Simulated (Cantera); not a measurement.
Gas-phase reforming

An isothermal, constant-pressure homogeneous reactor starts with 63.0 % CH₄, 34.7 % CO₂, 2.33 % N₂, at 1600 K and 12.8 atm.

Detailed kinetics in Cantera: GRI-Mech 3.0 (53 species, 325 reactions). GRI-Mech 3.0 stops at C3 and has no aromatics, soot or wall deposition, so with more carbon than oxygen in the feed, carbon stays in small species such as C2H2 where larger ones or solid carbon would form. The pressure lies above the range GRI-Mech 3.0 was tuned for (to about 10 atm).

```
t (s)     x CH₄    x CO₂     x H₂  x CH₂CO     x H₂O    x O₂      x H
--------  -----  -------  -------  -------  --------  ------  -------
0.000300  0.619    0.346  0.00699  3.60e-9   8.36e-5  <1e-12  3.00e-7
0.000866  0.592    0.341   0.0273  5.97e-8  0.000605  <1e-12  8.74e-7
0.00250   0.523    0.324   0.0845  7.38e-7   0.00436  <1e-12  2.13e-6
0.00721   0.401    0.278    0.177  4.79e-6    0.0240  <1e-12  4.05e-6
0.0208    0.256    0.183    0.241  1.87e-5    0.0893  <1e-12  6.12e-6
0.0600    0.167   0.0737    0.240  4.07e-5     0.169  <1e-12  7.28e-6
0.173     0.159   0.0486    0.259  3.33e-5     0.157  <1e-12  7.76e-6
0.500     0.163   0.0360    0.299  1.89e-5     0.112  <1e-12  8.31e-6
1.44      0.158   0.0205    0.352  9.88e-6    0.0638  <1e-12  9.00e-6
4.16      0.143  0.00822    0.403  6.10e-6    0.0265  <1e-12  9.63e-6
12.0      0.130  0.00169    0.436  4.74e-6   0.00561  <1e-12  1.00e-5
34.7      0.126  6.44e-5    0.445  4.44e-6  0.000216  <1e-12  1.01e-5
100       0.126  1.90e-5    0.445  4.43e-6   6.39e-5  <1e-12  1.01e-5
```
x: mole fraction; the columns are a selection and need not sum to one.

Equilibrium at this temperature and pressure: CH₄ 0.122, CO₂ 2.03e-5, H₂ 0.448, CH₂CO 4.30e-6, H₂O 6.89e-5, O₂ <1e-12, H 1.02e-5 (gas phase only).
